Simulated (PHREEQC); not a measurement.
PHREEQC input (ion-association model, phreeqc.dat):

```
SOLUTION 1
  temp 20
  units mmol/kgw
  pH 7 charge
  F 9.4
  Na 4.7
END
```

Output (species under 1e-08 mol/kgw left out):

```
Initial solution 1.

-----------------------------Solution composition------------------------------

	Elements           Molality       Moles

	F                 9.400e-03   9.400e-03
	Na                4.700e-03   4.700e-03

----------------------------Description of solution----------------------------

                                       pH  =   3.223      Charge balance
                                       pe  =   4.000
    Specific Conductance (µS/cm,  20°C)  = 629
                        Density (g/cm³)  =   0.99846
                               Volume (L)  =   1.00184
                        Activity of water  =   1.000
                 Ionic strength (mol/kgw)  =   5.330e-03
                       Mass of water (kg)  =   1.000e+00
                 Total alkalinity (eq/kg)  =  -4.700e-03
                       Temperature (°C)  =  20.00
                  Electrical balance (eq)  =   1.979e-15
 Percent error, 100*(Cat-|An|)/(Cat+|An|)  =   0.00
                               Iterations  =   7
                                  Total H  = 1.110171e+02
                                  Total O  = 5.550622e+01

----------------------------Distribution of species----------------------------

                                               Log       Log       Log    mole V
   Species          Molality    Activity  Molality  Activity     Gamma  cm³/mol

   H+              6.417e-04   5.983e-04    -3.193    -3.223    -0.030      0.00
   H2O             5.551e+01   9.998e-01     1.744    -0.000     0.000     18.05
F             9.400e-03
   F-              5.253e-03   4.856e-03    -2.280    -2.314    -0.034     -1.35
   HF              3.981e-03   3.986e-03    -2.400    -2.399     0.001     12.26
   HF2-            7.696e-05   7.123e-05    -4.114    -4.147    -0.034     21.85
   NaF             1.212e-05   1.214e-05    -4.916    -4.916     0.001      7.06
Na            4.700e-03
   Na+             4.688e-03   4.343e-03    -2.329    -2.362    -0.033     -1.70
   NaF             1.212e-05   1.214e-05    -4.916    -4.916     0.001      7.06

------------------------------Saturation indices-------------------------------

  Phase               SI** log IAP   log K(293 K,   1 atm)

  H2(g)           -14.49    -17.57   -3.09  H2
  H2O(g)           -1.63     -0.00    1.63  H2O
  O2(g)           -56.02    -58.87   -2.85  O2

**For a gas, SI = log10(fugacity). Fugacity = pressure * phi / 1 atm.
  For ideal gases, phi = 1.
```

This is a speciation only: nothing precipitates in the calculation. Rows of some solids may be left out of the saturation table. The pe isn't typed and stays at its default of 4, so the indices of metals, sulfur and redox gases mean little.
